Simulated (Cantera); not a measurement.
Cantera with NASA thermochemical tables; ideal gases at 1 bar, condensed phases pure. Values are per mole of reaction as written; species without (g) are pure solids or liquids, kept so even where they would boil at 1 bar. TiC: taken at fixed stoichiometry.

TiC + Cl₂(g) = TiCl₂ + C

| T (K) | ΔH° (kJ) | ΔS° (J/K) | ΔG° (kJ) | log10 K |
|---|---|---|---|---|
| 300 | (withheld) | (withheld) | (withheld) | (withheld) |
| 823 | -325.5 | -143.2 | -207.6 | 13.17 |
| 848 | (withheld) | (withheld) | (withheld) | (withheld) |
| 873 | (withheld) | (withheld) | (withheld) | (withheld) |
| 898 | -324.3 | -141.8 | -196.9 | 11.45 |
| 923 | -323.8 | -141.4 | -193.3 | 10.94 |
| 948 | -323.4 | -140.9 | -189.8 | 10.46 |
| 973 | -322.9 | -140.4 | -186.3 | 10.00 |
| 998 | -322.5 | -139.9 | -182.8 | 9.57 |

**Question.** Complete the blanks.

**Answer.** 
- 300, ΔH° (kJ): -331.4
- 300, ΔS° (J/K): -154.2
- 300, ΔG° (kJ): -285.1
- 300, log10 K: 49.64
- 848, ΔH° (kJ): -325.1
- 848, ΔS° (J/K): -142.8
- 848, ΔG° (kJ): -204.0
- 848, log10 K: 12.57
- 873, ΔH° (kJ): -324.7
- 873, ΔS° (J/K): -142.3
- 873, ΔG° (kJ): -200.4
- 873, log10 K: 11.99
